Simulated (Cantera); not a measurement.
Input (Python, Cantera) and output of one run.

```python
import numpy as np
import cantera as ct

gas_names = """
    C CCL CCL2 CCL3 CCL4 CH CHCL CHCL3 CH2 CH2CL2 CH3 CH3CL CH4 C2 C2CL2 C2CL4 C2CL6 C2H C2HCL
    C2H2,acetylene C2H2,vinylidene C2H3,vinyl C2H4 C2H5 C2H6 C3 C3H3,propargyl C3H4,allene C3H4,propyne
    C3H4,cyclo- C3H5,allyl C3H6,propylene C3H6,cyclo- C3H7,n-propyl C3H7,i-propyl C3H8 C4 C4H2
    C4H4,1,3-cyclo- C4H6,butadiene C4H6,2-butyne C4H6,cyclo- C4H8,1-butene C4H8,cis2-buten
    C4H8,tr2-butene C4H8,isobutene C4H8,cyclo- C4H9,n-butyl C4H9,i-butyl C4H9,s-butyl C4H9,t-butyl
    C4H10,isobutane C4H10,n-butane C5 C5H6,1,3cyclo- C5H8,cyclo- C5H10,1-pentene C5H10,cyclo-
    C5H11,pentyl C5H11,t-pentyl C5H12,n-pentane C5H12,i-pentane CH3C(CH3)2CH3 C6H2 C6H5,phenyl C6H6
    C6H10,cyclo- C6H12,1-hexene C6H12,cyclo- C6H13,n-hexyl C7H7,benzyl C7H8 C7H14,1-heptene
    C7H15,n-heptyl C7H16,n-heptane C8H8,styrene C8H10,ethylbenz C8H16,1-octene C8H17,n-octyl
    C8H18,isooctane C8H18,n-octane C9H19,n-nonyl C10H8,naphthale C10H21,n-decyl C12H9,o-bipheny
    C12H10,bipheny CL CL2 H HCL H2 Si SiC SiC2 SiC4H12 SiCL SiCL2 SiCL3 SiCL4 SiH SiHCL3 SiH2 SiH2CL2
    SiH3 SiH3CL SiH4 Si2 Si2C Si3
""".split()
cond_names = """
    C(gr) C6H6(L) C7H8(L) C8H18(L),n-octa Si(cr) Si(L) SiC(b)
""".split()


def load(file, names, dense=False):
    # The tables refer to 1 bar. Condensed volumes are neglected.
    table = {s.name: s for s in ct.Species.list_from_file(file)}
    out = []
    for n in names:
        d = dict(table[n].input_data)
        d["thermo"] = dict(d["thermo"], **{"reference-pressure": 1e5})
        if dense:
            d["equation-of-state"] = {"model": "constant-volume", "density": "1e6 g/cm^3"}
        out.append(ct.Species.from_dict(d))
    return out


gas = ct.Solution(thermo="ideal-gas", species=load("nasa_gas.yaml", gas_names))
cond = {s.name: ct.Solution(thermo="fixed-stoichiometry", species=[s], name=s.name)
        for s in load("nasa_condensed.yaml", cond_names, dense=True)}
atoms = {
    'SiCl4': {'Si': 1, 'CL': 4},
    'CH4': {'C': 1, 'H': 4},
    'H2': {'H': 2},
}
top_T = {'C(gr)': 4500, 'SiC(b)': 3050}  # K; cautious upper limits of use, not melting points


def equilibrate(T, P, feed):
    n = {}
    for name, mol in feed.items():
        for a, k in atoms[name].items():
            n[a] = n.get(a, 0.0) + k * mol
    gas.TPX = T, P, n
    mass = sum(n.values()) * gas.mean_molecular_weight
    gas.equilibrate("TP")
    valid = [c for c in cond.values() if c.min_temp <= T <= top_T.get(c.name, c.max_temp)]
    mix = ct.Mixture([(gas, mass / gas.mean_molecular_weight)] + [(c, 0.0) for c in valid])
    mix.T, mix.P = T, P
    mix.equilibrate("TP", solver="vcs", rtol=1e-11, max_steps=5000)
    return mix


results = []
feed = {'SiCl4': 1, 'CH4': 0.076, 'H2': 13}  # mol
T = 1348  # K
P = 2700  # Pa
mix = equilibrate(T, P, feed)
results.append((T, P, feed, dict(zip(mix.species_names, mix.species_moles))))
x = sorted(zip(gas.X, gas.species_names), reverse=True)
print(f"T = {T:g} K  P = {P:g} Pa  gas = {mix.phase_moles(0):.4g} mol")
print("   x: " + "  ".join(f"{s} {v:.3e}" for v, s in x if v > 1e-06))
print("   condensed (mol): " + ("  ".join(f"{mix.phase(i).name} {mix.phase_moles(i):.4g}"
      for i in range(1, mix.n_phases) if mix.phase_moles(i) > 1e-12) or "none"))
```

Result:

```
T = 1348 K  P = 2700 Pa  gas = 14.97 mol
   x: H2 8.167e-01  HCL 1.216e-01  SiCL2 4.558e-02  SiCL3 7.490e-03  SiCL4 6.180e-03  SiHCL3 2.356e-03  SiH2CL2 1.309e-04  H 1.272e-05  SiH3CL 2.066e-06  CL 1.579e-06
   condensed (mol): SiC(b) 0.07599
```

Method: chemical equilibrium by Gibbs-energy minimisation in Cantera with the NASA 1993 tables (ideal gas, pure condensed phases). The tables' values for SiCl3 are old estimates; treat these amounts as uncertain.
